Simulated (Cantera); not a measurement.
A perfectly stirred reactor is fed with C2H4 : O2 : N2 = 1 : 3.12 : 11.8 (molar parts), equivalence ratio 0.96, at 1.20 bar; it is adiabatic with a 400 K inlet, and is followed from long to short residence time, starting on the burning branch (τ in s: 0.38, 0.14, 0.052, 0.019, 0.0071, 0.0026, 0.00097, 0.00036, 0.00013, 4.9e-05, 1.8e-05, 6.7e-06).

Model: GRI-Mech 3.0 (53 species, 325 reactions), integrated in Cantera. GRI-Mech 3.0 was tuned for natural gas; its chemistry of ethylene as a main component is partial and can be far from experiment.

One state of this run: T (K) = 2385; x C2H4 = 5.25e-7; x O2 = 0.0143; x CH4 = 2.16e-8; x C2H = 9.12e-9; x HO2 = 1.62e-6; x NO = 0.00366; x H = 0.000853. x: mole fraction; the columns are a selection and need not sum to one.

Question: Which value of τ (s) does it belong to?
A) 0.052
B) 1.8e-5
C) 0.14
D) 0.0071

Answer: C, 0.14
